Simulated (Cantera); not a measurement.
A Cantera script and what it prints.

```python
import numpy as np
import cantera as ct

gas_names = """
    C CH CH2 CH3 CH2OH CH3O CH4 CH3OH CN CO CO2 COOH C2 C2H CHCO,ketyl C2H2,acetylene C2H2,vinylidene
    CH2CO,ketene C2H3,vinyl CH3CN CH3CO,acetyl C2H4 C2H4O,ethylen CH3CHO,ethanal CH3COOH (HCOOH)2 C2H5
    C2H6 CH3OCH3 C2H5OH CCN CNC C2N2 C2O C3 C3H3,propargyl C3H4,allene C3H4,propyne C3H4,cyclo-
    C3H5,allyl C3H6,propylene C3H6,cyclo- C3H6O C3H7,n-propyl C3H7,i-propyl C3H8 C3H8O,1propanol
    C3H8O,2propanol C3O2 C4 C4H2 C4H4,1,3-cyclo- C4H6,butadiene C4H6,2-butyne C4H6,cyclo- C4H8,1-butene
    C4H8,cis2-buten C4H8,tr2-butene C4H8,isobutene C4H8,cyclo- (CH3COOH)2 C4H9,n-butyl C4H9,i-butyl
    C4H9,s-butyl C4H9,t-butyl C4H10,isobutane C4H10,n-butane C4N2 C5 C5H6,1,3cyclo- C5H8,cyclo-
    C5H10,1-pentene C5H10,cyclo- C5H11,pentyl C5H11,t-pentyl C5H12,n-pentane C5H12,i-pentane
    CH3C(CH3)2CH3 C6H2 C6H5,phenyl C6H5O,phenoxy C6H6 C6H5OH,phenol C6H10,cyclo- C6H12,1-hexene
    C6H12,cyclo- C6H13,n-hexyl C7H7,benzyl C7H8 C7H8O,cresol C7H14,1-heptene C7H15,n-heptyl
    C7H16,n-heptane C8H8,styrene C8H10,ethylbenz C8H16,1-octene C8H17,n-octyl C8H18,isooctane
    C8H18,n-octane C9H19,n-nonyl C10H8,naphthale C10H21,n-decyl C12H9,o-bipheny C12H10,bipheny H HCN HCO
    HCCN HNC HNCO HNO HNO2 HNO3 HO2 H2 HCHO,formaldehy HCOOH H2O H2O2 N NCO NH NH2 NH3 NH2OH NO NO2 NO3
    N2 N2H2 N2H4 N2O O OH O2 O3 Si SiC SiC2 SiC4H12 SiH SiH2 SiH3 SiH4 SiN SiO SiO2 Si2 Si2C Si2N Si3
""".split()
cond_names = """
    C(gr) C6H6(L) C7H8(L) C8H18(L),n-octa H2O(s) H2O(L) Si(cr) Si(L) SiC(b) SiO2(Lqz) SiO2(hqz) SiO2(L)
    Si2N2O(s) Si3N4(a)
""".split()


def load(file, names, dense=False):
    # The tables refer to 1 bar. Condensed volumes are neglected.
    table = {s.name: s for s in ct.Species.list_from_file(file)}
    out = []
    for n in names:
        d = dict(table[n].input_data)
        d["thermo"] = dict(d["thermo"], **{"reference-pressure": 1e5})
        if dense:
            d["equation-of-state"] = {"model": "constant-volume", "density": "1e6 g/cm^3"}
        out.append(ct.Species.from_dict(d))
    return out


gas = ct.Solution(thermo="ideal-gas", species=load("nasa_gas.yaml", gas_names))
cond = {s.name: ct.Solution(thermo="fixed-stoichiometry", species=[s], name=s.name)
        for s in load("nasa_condensed.yaml", cond_names, dense=True)}
atoms = {
    'Si3N4': {'Si': 3, 'N': 4},
    'CO2': {'C': 1, 'O': 2},
    'H2': {'H': 2},
}
top_T = {'C(gr)': 4500, 'SiC(b)': 3050, 'Si2N2O(s)': 2100, 'Si3N4(a)': 2400}  # K; cautious upper limits of use, not melting points


def equilibrate(T, P, feed):
    n = {}
    for name, mol in feed.items():
        for a, k in atoms[name].items():
            n[a] = n.get(a, 0.0) + k * mol
    gas.TPX = T, P, n
    mass = sum(n.values()) * gas.mean_molecular_weight
    gas.equilibrate("TP")
    valid = [c for c in cond.values() if c.min_temp <= T <= top_T.get(c.name, c.max_temp)]
    mix = ct.Mixture([(gas, mass / gas.mean_molecular_weight)] + [(c, 0.0) for c in valid])
    mix.T, mix.P = T, P
    mix.equilibrate("TP", solver="gibbs", rtol=1e-10, max_steps=50000)
    return mix


results = []
P = 570  # Pa
for T in [1123, 1223, 1323, 1423, 1523, 1623, 1723, 1823, 1923, 2023, 2123]:
    for m in [4, 4.7, 5.5, 6.5, 7.6, 9, 11, 12, 15, 17, 20, 24]:
        feed = {'Si3N4': 1, 'CO2': 0.041, 'H2': m}  # mol
        mix = equilibrate(T, P, feed)
        results.append((T, P, feed, dict(zip(mix.species_names, mix.species_moles))))

for T, P, feed, n in results:
    print(f"{T:7g} {feed['H2']:10.4g}  " + (" + ".join(c for c in cond_names if n.get(c, 0) > 1e-12) or "gas only"))
```

Result:

```
   1123          4  C(gr) + SiC(b) + Si2N2O(s) + Si3N4(a)
   1123        4.7  SiC(b) + Si2N2O(s) + Si3N4(a)
   1123        5.5  SiC(b) + Si2N2O(s) + Si3N4(a)
   1123        6.5  SiC(b) + Si2N2O(s) + Si3N4(a)
   1123        7.6  SiC(b) + Si2N2O(s) + Si3N4(a)
   1123          9  SiC(b) + Si2N2O(s) + Si3N4(a)
   1123         11  SiC(b) + Si2N2O(s) + Si3N4(a)
   1123         12  SiC(b) + Si2N2O(s) + Si3N4(a)
   1123         15  SiC(b) + Si2N2O(s) + Si3N4(a)
   1123         17  SiC(b) + Si2N2O(s) + Si3N4(a)
   1123         20  SiC(b) + Si2N2O(s) + Si3N4(a)
   1123         24  SiC(b) + Si2N2O(s) + Si3N4(a)
   1223          4  SiC(b) + Si2N2O(s) + Si3N4(a)
   1223        4.7  SiC(b) + Si2N2O(s) + Si3N4(a)
   1223        5.5  SiC(b) + Si2N2O(s) + Si3N4(a)
   1223        6.5  SiC(b) + Si2N2O(s) + Si3N4(a)
   1223        7.6  SiC(b) + Si2N2O(s) + Si3N4(a)
   1223          9  SiC(b) + Si2N2O(s) + Si3N4(a)
   1223         11  SiC(b) + Si2N2O(s) + Si3N4(a)
   1223         12  SiC(b) + Si2N2O(s) + Si3N4(a)
   1223         15  SiC(b) + Si2N2O(s) + Si3N4(a)
   1223         17  SiC(b) + Si2N2O(s) + Si3N4(a)
   1223         20  SiC(b) + Si2N2O(s) + Si3N4(a)
   1223         24  SiC(b) + Si2N2O(s) + Si3N4(a)
   1323          4  SiC(b) + Si2N2O(s) + Si3N4(a)
   1323        4.7  SiC(b) + Si2N2O(s) + Si3N4(a)
   1323        5.5  SiC(b) + Si2N2O(s) + Si3N4(a)
   1323        6.5  SiC(b) + Si2N2O(s) + Si3N4(a)
   1323        7.6  SiC(b) + Si2N2O(s) + Si3N4(a)
   1323          9  SiC(b) + Si2N2O(s) + Si3N4(a)
   1323         11  SiC(b) + Si2N2O(s) + Si3N4(a)
   1323         12  SiC(b) + Si2N2O(s) + Si3N4(a)
   1323         15  SiC(b) + Si2N2O(s) + Si3N4(a)
   1323         17  SiC(b) + Si2N2O(s) + Si3N4(a)
   1323         20  SiC(b) + Si2N2O(s) + Si3N4(a)
   1323         24  SiC(b) + Si2N2O(s) + Si3N4(a)
   1423          4  SiC(b) + Si2N2O(s) + Si3N4(a)
   1423        4.7  SiC(b) + Si2N2O(s) + Si3N4(a)
   1423        5.5  SiC(b) + Si2N2O(s) + Si3N4(a)
   1423        6.5  SiC(b) + Si2N2O(s) + Si3N4(a)
   1423        7.6  SiC(b) + Si2N2O(s) + Si3N4(a)
   1423          9  SiC(b) + Si2N2O(s) + Si3N4(a)
   1423         11  SiC(b) + Si2N2O(s) + Si3N4(a)
   1423         12  SiC(b) + Si2N2O(s) + Si3N4(a)
   1423         15  SiC(b) + Si2N2O(s) + Si3N4(a)
   1423         17  SiC(b) + Si2N2O(s) + Si3N4(a)
   1423         20  SiC(b) + Si2N2O(s) + Si3N4(a)
   1423         24  SiC(b) + Si2N2O(s) + Si3N4(a)
   1523          4  SiC(b) + Si2N2O(s) + Si3N4(a)
   1523        4.7  Si(cr) + SiC(b) + Si2N2O(s) + Si3N4(a)
   1523        5.5  Si(cr) + SiC(b) + Si2N2O(s) + Si3N4(a)
   1523        6.5  Si(cr) + SiC(b) + Si2N2O(s) + Si3N4(a)
   1523        7.6  Si(cr) + SiC(b) + Si2N2O(s) + Si3N4(a)
   1523          9  Si(cr) + SiC(b) + Si2N2O(s) + Si3N4(a)
   1523         11  Si(cr) + SiC(b) + Si2N2O(s) + Si3N4(a)
   1523         12  Si(cr) + SiC(b) + Si2N2O(s) + Si3N4(a)
   1523         15  Si(cr) + SiC(b) + Si2N2O(s) + Si3N4(a)
   1523         17  Si(cr) + SiC(b) + Si2N2O(s) + Si3N4(a)
   1523         20  Si(cr) + SiC(b) + Si2N2O(s) + Si3N4(a)
   1523         24  Si(cr) + SiC(b) + Si2N2O(s) + Si3N4(a)
   1623          4  Si(cr) + SiC(b) + Si2N2O(s) + Si3N4(a)
   1623        4.7  Si(cr) + SiC(b) + Si2N2O(s) + Si3N4(a)
   1623        5.5  Si(cr) + SiC(b) + Si2N2O(s) + Si3N4(a)
   1623        6.5  Si(cr) + SiC(b) + Si2N2O(s) + Si3N4(a)
   1623        7.6  Si(cr) + SiC(b) + Si2N2O(s) + Si3N4(a)
   1623          9  Si(cr) + SiC(b) + Si2N2O(s) + Si3N4(a)
   1623         11  Si(cr) + SiC(b) + Si2N2O(s) + Si3N4(a)
   1623         12  Si(cr) + SiC(b) + Si2N2O(s) + Si3N4(a)
   1623         15  Si(cr) + SiC(b) + Si2N2O(s) + Si3N4(a)
   1623         17  Si(cr) + SiC(b) + Si2N2O(s) + Si3N4(a)
   1623         20  Si(cr) + SiC(b) + Si2N2O(s) + Si3N4(a)
   1623         24  Si(cr) + SiC(b) + Si2N2O(s)
   1723          4  Si(L) + SiC(b)
   1723        4.7  Si(L) + SiC(b)
   1723        5.5  Si(L) + SiC(b)
   1723        6.5  Si(L) + SiC(b)
   1723        7.6  Si(L) + SiC(b)
   1723          9  Si(L) + SiC(b)
   1723         11  Si(L) + SiC(b)
   1723         12  Si(L) + SiC(b)
   1723         15  Si(L) + SiC(b)
   1723         17  Si(L) + SiC(b)
   1723         20  Si(L) + SiC(b)
   1723         24  Si(L) + SiC(b)
   1823          4  Si(L) + SiC(b)
   1823        4.7  Si(L) + SiC(b)
   1823        5.5  Si(L) + SiC(b)
   1823        6.5  Si(L) + SiC(b)
   1823        7.6  Si(L) + SiC(b)
   1823          9  Si(L) + SiC(b)
   1823         11  Si(L) + SiC(b)
   1823         12  Si(L) + SiC(b)
   1823         15  Si(L) + SiC(b)
   1823         17  Si(L) + SiC(b)
   1823         20  Si(L) + SiC(b)
   1823         24  Si(L) + SiC(b)
   1923          4  Si(L) + SiC(b)
   1923        4.7  Si(L) + SiC(b)
   1923        5.5  Si(L) + SiC(b)
   1923        6.5  Si(L) + SiC(b)
   1923        7.6  Si(L) + SiC(b)
   1923          9  Si(L) + SiC(b)
   1923         11  Si(L) + SiC(b)
   1923         12  Si(L) + SiC(b)
   1923         15  Si(L) + SiC(b)
   1923         17  Si(L) + SiC(b)
   1923         20  Si(L) + SiC(b)
   1923         24  Si(L) + SiC(b)
   2023          4  Si(L) + SiC(b)
   2023        4.7  Si(L) + SiC(b)
   2023        5.5  Si(L) + SiC(b)
   2023        6.5  Si(L) + SiC(b)
   2023        7.6  Si(L) + SiC(b)
   2023          9  Si(L) + SiC(b)
   2023         11  Si(L) + SiC(b)
   2023         12  Si(L) + SiC(b)
   2023         15  Si(L) + SiC(b)
   2023         17  Si(L) + SiC(b)
   2023         20  Si(L) + SiC(b)
   2023         24  Si(L) + SiC(b)
   2123          4  Si(L)
   2123        4.7  Si(L)
   2123        5.5  Si(L)
   2123        6.5  Si(L)
   2123        7.6  Si(L)
   2123          9  Si(L)
   2123         11  Si(L)
   2123         12  Si(L)
   2123         15  Si(L)
   2123         17  Si(L)
   2123         20  Si(L)
   2123         24  Si(L)
```

Method: chemical equilibrium by Gibbs-energy minimisation in Cantera with the NASA 1993 tables (ideal gas, pure condensed phases). Mutual solubility and eutectic melting of coexisting phases are not modelled.
